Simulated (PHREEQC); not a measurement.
PHREEQC input (ion-association model, phreeqc.dat):

```
SOLUTION 1
  temp 25
  units mol/kgw
  pH 7 charge
  N(5) 1.2
  Cl 0.01753
  Na 0.00033
  Mg 0.0086
END
```

Output (species under 1e-10 mol/kgw left out):

```
Initial solution 1.

-----------------------------Solution composition------------------------------

	Elements           Molality       Moles

	Cl                1.753e-02   1.753e-02
	Mg                8.600e-03   8.600e-03
	N(5)              1.200e+00   1.200e+00
	Na                3.300e-04   3.300e-04

----------------------------Description of solution----------------------------

                                       pH  =   0.053      Charge balance
                                       pe  =   4.000
    Specific Conductance (µS/cm,  25°C)  = 306522
                        Density (g/cm³)  =   1.03519
                               Volume (L)  =   1.03986
                        Activity of water  =   0.959
                 Ionic strength (mol/kgw)  =   1.226e+00
                       Mass of water (kg)  =   1.000e+00
                 Total alkalinity (eq/kg)  =  -1.200e+00
                       Temperature (°C)  =  25.00
                  Electrical balance (eq)  =   3.951e-16
 Percent error, 100*(Cat-|An|)/(Cat+|An|)  =   0.00
                               Iterations  =  11
                                  Total H  = 1.122124e+02
                                  Total O  = 5.910622e+01

----------------------------Distribution of species----------------------------

                                               Log       Log       Log    mole V
   Species          Molality    Activity  Molality  Activity     Gamma  cm³/mol

   H+              1.200e+00   8.852e-01     0.079    -0.053    -0.132      0.00
   H2O             5.551e+01   9.588e-01     1.744    -0.018     0.000     18.07
Cl            1.753e-02
   Cl-             1.753e-02   1.050e-02    -1.756    -1.979    -0.223     19.04
Mg            8.600e-03
   Mg+2            8.600e-03   2.672e-03    -2.066    -2.573    -0.508    -20.04
N(5)          1.200e+00
   NO3-            1.200e+00   6.443e-01     0.079    -0.191    -0.270     30.61
Na            3.300e-04
   Na+             3.300e-04   2.464e-04    -3.481    -3.608    -0.127     -0.19

------------------------------Saturation indices-------------------------------

  Phase               SI** log IAP   log K(298 K,   1 atm)

  H2(g)            -8.15    -11.26   -3.10  H2
  H2O(g)           -1.52     -0.02    1.50  H2O
  Halite           -7.16     -5.59    1.57  NaCl
  O2(g)           -67.01    -69.90   -2.89  O2

**For a gas, SI = log10(fugacity). Fugacity = pressure * phi / 1 atm.
  For ideal gases, phi = 1.
```

Precipitation was switched off in this run. Caution: at this ionic strength the ion-association model is outside its range; a Pitzer model would be the better tool where its parameters exist. Rows of some solids may be left out of the saturation table. The pe isn't typed and stays at its default of 4, so the indices of metals, sulfur and redox gases mean little.
